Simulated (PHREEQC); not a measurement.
# Arsenic or selenium liquor (model solution)

Make-up at 25 °C: 0.00081 mol/kgw NaAsO2 and 0.013 mol/kgw HCl. Closed to the air; pH follows from the charge balance.

Model: ion-association model, wateq4f.dat, run in PHREEQC.

Each row changes one thing in this solution. Precipitation was switched off in this run.

```json
[
 {"case": "as made", "pH": "1.96", "SI of Halite (NaCl)": "-6.66"},
 {"case": "temperature from 25 to 45 °C", "pH": "1.96", "SI of Halite (NaCl)": "-6.71"},
 {"case": "NaAsO2 replaced by NaF at the same molality", "pH": "1.96", "SI of Halite (NaCl)": "-6.66"},
 {"case": "HCl from 0.013 to 0.0117 mol/kgw", "pH": "…", "SI of Halite (NaCl)": "…"},
 {"case": "diluted 10-fold with water", "pH": "2.93", "SI of Halite (NaCl)": "-8.59"},
 {"case": "diluted 5-fold with water", "pH": "…", "SI of Halite (NaCl)": "…"},
 {"case": "NaAsO2 from 0.00081 to 0.000729 mol/kgw", "pH": "1.96", "SI of Halite (NaCl)": "-6.71"}
]
```

### Question
Complete the blanks.

### Answer

- HCl from 0.013 to 0.0117 mol/kgw, pH: 2.00
- HCl from 0.013 to 0.0117 mol/kgw, SI of Halite (NaCl): -6.70
- diluted 5-fold with water, pH: 2.64
- diluted 5-fold with water, SI of Halite (NaCl): -8.01

Constants without temperature data keep their 25 °C values here.
